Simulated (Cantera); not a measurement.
# Dilute partial oxidation

An isothermal, constant-pressure homogeneous reactor starts with C₂H₆ : O₂ : N₂ = 0.016 : 0.0082 : 1 (molar parts), at 1423 K and 500000 Pa.

Detailed kinetics in Cantera: GRI-Mech 3.0 (53 species, 325 reactions). GRI-Mech 3.0 stops at C3 and has no aromatics, soot or wall deposition, so with more carbon than oxygen in the feed, carbon stays in small species such as C2H2 where larger ones or solid carbon would form.

| t (s) | x C₂H₆ | x O₂ | x CH₃ | x CH₂O | x C₂H |
|---|---|---|---|---|---|
| 3.00e-6 | 0.0156 | 0.00801 | 2.63e-5 | 3.66e-8 | <1e-12 |
| 1.15e-5 | 0.0155 | 0.00800 | 7.73e-5 | 1.57e-6 | <1e-12 |
| 4.38e-5 | 0.0140 | 0.00785 | 0.000122 | 6.23e-5 | 3.28e-11 |
| 0.000168 | 0.00721 | 0.00673 | 0.000123 | 0.000250 | 1.43e-9 |
| 0.000641 | 0.000335 | 0.00209 | 5.93e-5 | 7.57e-5 | 4.83e-9 |
| 0.00245 | 4.83e-5 | 0.000575 | 1.73e-5 | 1.18e-5 | 1.60e-9 |
| 0.00936 | 1.26e-5 | 0.000179 | 6.39e-6 | 2.28e-6 | 6.66e-10 |
| 0.0358 | 3.36e-6 | 4.55e-5 | 2.64e-6 | 4.23e-7 | 2.89e-10 |
| 0.137 | 1.58e-6 | 3.98e-6 | 1.65e-6 | 3.88e-8 | 1.81e-10 |
| 0.523 | 1.45e-6 | 1.93e-9 | 1.55e-6 | 5.81e-9 | 1.72e-10 |
| 2.00 | 1.40e-6 | <1e-12 | 1.50e-6 | 5.50e-9 | 1.72e-10 |
x: mole fraction; the columns are a selection and need not sum to one.

Equilibrium at this temperature and pressure: C₂H₆ 2.09e-7, O₂ <1e-12, CH₃ 5.53e-7, CH₂O 1.22e-9, C₂H 1.21e-11 (gas phase only).
